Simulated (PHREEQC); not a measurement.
Dissolve 0.0375 mol NH4HF2, 0.007 mol (NH4)2SiF6 and 0.00013 mol H2SO4 per kg of water at 50 °C. Closed to the air; pH follows from the charge balance.

All values are PHREEQC results (ion-association model, phreeqc.dat), not measurements.

Give the saturation index SI = log(IAP/K) of Chalcedony (SiO2), Quartz (SiO2), before anything precipitates. Which could form?

Chalcedony -5.89; Quartz -5.53. All of them are undersaturated. (pH 3.28.)

Away from 25 °C the constants follow the database's enthalpies or fits; those with neither stay at their 25 °C values. SiF6-2 is the database's only silicon fluoride.
